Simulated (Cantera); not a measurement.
Source: NASA polynomial tables (part measured, part estimated), evaluated in Cantera. Values are per mole of reaction as written; species without (g) are pure solids or liquids, kept so even where they would boil at 1 bar. NbO: taken at fixed stoichiometry.

2 NO(g) + 2 NbO + 3 H₂(g) = 2 NbO₂ + 2 NH₃(g)

```csv
T (K),ΔH° (kJ),ΔS° (J/K),ΔG° (kJ),log10 K
300,-1025.1,-411.3,-901.7,157.00
1598,-1009.3,-409.9,-354.2,11.58
1698,…,…,…,…
1798,-1006.1,-408.1,-272.4,7.91
1898,…,…,…,…
1998,…,…,…,…
```

### Question
Complete the blanks.

### Answer

- 1698, ΔH° (kJ): -1007.7
- 1698, ΔS° (J/K): -409.0
- 1698, ΔG° (kJ): -313.2
- 1698, log10 K: 9.64
- 1898, ΔH° (kJ): -1004.7
- 1898, ΔS° (J/K): -407.3
- 1898, ΔG° (kJ): -231.6
- 1898, log10 K: 6.37
- 1998, ΔH° (kJ): -1003.3
- 1998, ΔS° (J/K): -406.6
- 1998, ΔG° (kJ): -190.9
- 1998, log10 K: 4.99
